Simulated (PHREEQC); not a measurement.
PHREEQC input (ion-association model, phreeqc.dat):

```
SOLUTION 1
  temp 20
  units mol/kgw
  pH 7 charge
  Cl 0.052
  Zn 0.026
  B 0.0011
  S(6) 0.00011
  Fe(2) 0.00011
END
```

Output:

```
Initial solution 1.

-----------------------------Solution composition------------------------------

	Elements           Molality       Moles

	B                 1.100e-03   1.100e-03
	Cl                5.200e-02   5.200e-02
	Fe(2)             1.100e-04   1.100e-04
	S(6)              1.100e-04   1.100e-04
	Zn                2.600e-02   2.600e-02

----------------------------Description of solution----------------------------

                                       pH  =   5.352      Charge balance
                                       pe  =   4.000
    Specific Conductance (µS/cm,  20°C)  = 4650
                        Density (g/cm³)  =   1.00148
                               Volume (L)  =   1.00214
                        Activity of water  =   0.999
                 Ionic strength (mol/kgw)  =   7.587e-02
                       Mass of water (kg)  =   1.000e+00
                 Total alkalinity (eq/kg)  =   3.516e-12
                       Temperature (°C)  =  20.00
                  Electrical balance (eq)  =   2.231e-10
 Percent error, 100*(Cat-|An|)/(Cat+|An|)  =   0.00
                               Iterations  =   6
                                  Total H  = 1.110157e+02
                                  Total O  = 5.550996e+01

----------------------------Distribution of species----------------------------

                                               Log       Log       Log    mole V
   Species          Molality    Activity  Molality  Activity     Gamma  cm³/mol

   H+              5.310e-06   4.449e-06    -5.275    -5.352    -0.077      0.00
   OH-             1.961e-09   1.537e-09    -8.708    -8.813    -0.106     -4.03
   H2O             5.551e+01   9.987e-01     1.744    -0.001     0.000     18.05
B             1.100e-03
   H3BO3           1.100e-03   1.119e-03    -2.959    -2.951     0.008     38.83
   H2BO3-          1.652e-07   1.319e-07    -6.782    -6.880    -0.098     (0)
Cl            5.200e-02
   Cl-             5.080e-02   4.002e-02    -1.294    -1.398    -0.104     18.12
   ZnCl+           1.116e-03   8.814e-04    -2.952    -3.055    -0.102    -19.28
   ZnCl2           3.556e-05   3.618e-05    -4.449    -4.441     0.008    112.53
   FeCl+           3.208e-06   2.562e-06    -5.494    -5.591    -0.098     (0)
   ZnOHCl          2.993e-06   3.046e-06    -5.524    -5.516     0.008     (0)
   ZnCl3-          1.995e-06   1.576e-06    -5.700    -5.803    -0.102     16.10
   ZnCl4-2         7.348e-08   3.035e-08    -7.134    -7.518    -0.384    145.54
Fe(2)         1.100e-04
   Fe+2            1.066e-04   4.638e-05    -3.972    -4.334    -0.361    -21.89
   FeCl+           3.208e-06   2.562e-06    -5.494    -5.591    -0.098     (0)
   FeSO4           1.723e-07   1.753e-07    -6.764    -6.756     0.008     24.60
   FeOH+           2.808e-09   2.252e-09    -8.552    -8.648    -0.096     (0)
   FeHSO4+         6.332e-12   5.056e-12   -11.198   -11.296    -0.098     (0)
   Fe(OH)2         2.716e-15   2.764e-15   -14.566   -14.558     0.008     (0)
   Fe(OH)3-        2.735e-20   2.193e-20   -19.563   -19.659    -0.096     (0)
H(0)          2.897e-22
   H2              1.449e-22   1.474e-22   -21.839   -21.831     0.008     28.61
O(0)          0.000e+00
   O2              0.000e+00   0.000e+00   -50.367   -50.359     0.008     29.98
S(6)          1.100e-04
   SO4-2           5.686e-05   2.332e-05    -4.245    -4.632    -0.387     14.68
   ZnSO4           5.291e-05   5.384e-05    -4.276    -4.269     0.008     22.58
   FeSO4           1.723e-07   1.753e-07    -6.764    -6.756     0.008     24.60
   Zn(SO4)2-2      2.611e-08   1.061e-08    -7.583    -7.974    -0.391    -16.13
   HSO4-           1.135e-08   9.067e-09    -7.945    -8.043    -0.098     40.12
   FeHSO4+         6.332e-12   5.056e-12   -11.198   -11.296    -0.098     (0)
Zn            2.600e-02
   Zn+2            2.479e-02   1.024e-02    -1.606    -1.990    -0.384    -24.43
   ZnCl+           1.116e-03   8.814e-04    -2.952    -3.055    -0.102    -19.28
   ZnSO4           5.291e-05   5.384e-05    -4.276    -4.269     0.008     22.58
   ZnCl2           3.556e-05   3.618e-05    -4.449    -4.441     0.008    112.53
   ZnOHCl          2.993e-06   3.046e-06    -5.524    -5.516     0.008     (0)
   ZnOH+           2.146e-06   1.714e-06    -5.668    -5.766    -0.098     (0)
   ZnCl3-          1.995e-06   1.576e-06    -5.700    -5.803    -0.102     16.10
   ZnCl4-2         7.348e-08   3.035e-08    -7.134    -7.518    -0.384    145.54
   Zn(SO4)2-2      2.611e-08   1.061e-08    -7.583    -7.974    -0.391    -16.13
   Zn(OH)2         6.383e-09   6.496e-09    -8.195    -8.187     0.008     (0)
   Zn(OH)3-        5.774e-15   4.611e-15   -14.239   -14.336    -0.098     (0)
   Zn(OH)4-2       4.034e-22   1.640e-22   -21.394   -21.785    -0.391     (0)

------------------------------Saturation indices-------------------------------

  Phase               SI** log IAP   log K(293 K,   1 atm)

  H2(g)           -18.74    -21.83   -3.09  H2
  H2O(g)           -1.63     -0.00    1.63  H2O
  Melanterite      -6.70     -8.97   -2.27  FeSO4:7H2O
  O2(g)           -47.51    -50.36   -2.85  O2
  Zn(OH)2(e)       -2.79      8.71   11.50  Zn(OH)2

**For a gas, SI = log10(fugacity). Fugacity = pressure * phi / 1 atm.
  For ideal gases, phi = 1.
```

This is a speciation only: nothing precipitates in the calculation. Rows of some solids may be left out of the saturation table. The pe isn't typed and stays at its default of 4, so the indices of metals, sulfur and redox gases mean little.
